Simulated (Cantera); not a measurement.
What does this Cantera script print?

```python
import numpy as np
import cantera as ct

gas = ct.Solution("gri30.yaml")
gas.TPX = 675, 1400000, {'CH4': 1, 'H2': 0.057, 'O2': 3.44, 'N2': 12.9, 'H2O': 0.39}
inlet = ct.Reservoir(gas, clone=True)
gas.equilibrate("HP")  # start burning
reactor = ct.IdealGasConstPressureReactor(gas, energy="on", clone=False)
exhaust = ct.Reservoir(gas, clone=True)
tau = [0.45, 0.19, 0.082, 0.035, 0.015, 0.0063, 0.0027, 0.0011, 0.00048, 0.0002, 8.7e-05][0]
for a, b in ((inlet, reactor), (reactor, exhaust)):
    ct.MassFlowController(a, b, mdot=lambda t: reactor.mass / tau)
net = ct.ReactorNet([reactor])
show = ['CH4', 'H2', 'O2', 'CH2O', 'HCN', 'H2O2']

rows = []
print(f"{'tau/s':>10s}{'T/K':>9s}" + "".join(f"{s:>11s}" for s in show))
for tau in [0.45, 0.19, 0.082, 0.035, 0.015, 0.0063, 0.0027, 0.0011, 0.00048, 0.0002, 8.7e-05]:
    net.initial_time = 0.0
    net.advance(30 * tau)
    before = gas.X
    net.advance(40 * tau)
    drift = np.max(np.abs(gas.X - before) / (gas.X + 1e-9))
    rows.append([gas.T, *gas[show].X, drift])
    print(f"{tau:10.3e}{gas.T:9.1f}" + "".join(f"{x:11.3e}" for x in gas[show].X))
```

Output:

```
     tau/s      T/K        CH4         H2         O2       CH2O        HCN       H2O2
 4.500e-01   1918.7  3.383e-07  2.052e-05  7.908e-02  3.825e-08  9.459e-09  2.044e-07
 1.900e-01   1919.2  7.917e-07  2.128e-05  7.921e-02  8.979e-08  1.052e-08  2.070e-07
 8.200e-02   1919.3  1.800e-06  2.286e-05  7.928e-02  2.048e-07  1.128e-08  2.119e-07
 3.500e-02   1919.0  4.062e-06  2.638e-05  7.932e-02  4.650e-07  1.210e-08  2.225e-07
 1.500e-02   1918.2  8.822e-06  3.394e-05  7.937e-02  1.021e-06  1.348e-08  2.448e-07
 6.300e-03   1916.5  1.854e-05  4.993e-05  7.945e-02  2.186e-06  1.621e-08  2.908e-07
 2.700e-03   1913.2  3.643e-05  8.029e-05  7.960e-02  4.405e-06  2.130e-08  3.730e-07
 1.100e-03   1906.8  7.220e-05  1.413e-04  7.992e-02  8.998e-06  3.093e-08  5.213e-07
 4.800e-04   1896.0  1.362e-04  2.461e-04  8.053e-02  1.740e-05  4.542e-08  7.416e-07
 2.000e-04   1873.9  2.821e-04  4.574e-04  8.193e-02  3.645e-05  6.826e-08  1.125e-06
 8.700e-05   1820.6  7.340e-04  9.439e-04  8.573e-02  9.158e-05  9.237e-08  1.968e-06
```

Detailed kinetics in Cantera: GRI-Mech 3.0 (53 species, 325 reactions). The pressure lies above the range GRI-Mech 3.0 was tuned for (to about 10 atm).
